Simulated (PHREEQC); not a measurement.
Solution (25 °C): 0.007 mol NiSO4, 3.2e-05 mol H3AsO4, 0.038 mol NaHCO3 and 0.015 mol NaCl per kg of water. Closed to the air; pH follows from the charge balance.

Equilibrium calculation in PHREEQC: ion-association model, wateq4f.dat.

Q: The ionic strength comes out as 0.0596 mol/kgw. What activity coefficients do Cl-, Ni(CO3)2-2, H2AsO4-, NiHCO3+, NiCl+ get?

A: Cl- 0.80, Ni(CO3)2-2 0.43, H2AsO4- 0.81, NiHCO3+ 0.81, NiCl+ 0.81.

Precipitation was switched off in this run. Complexes and solids missing from the database can't appear. The database has no arsenate complexes of Ni. The database's nickel carbonate constants are estimates that later reviews lower a good deal.
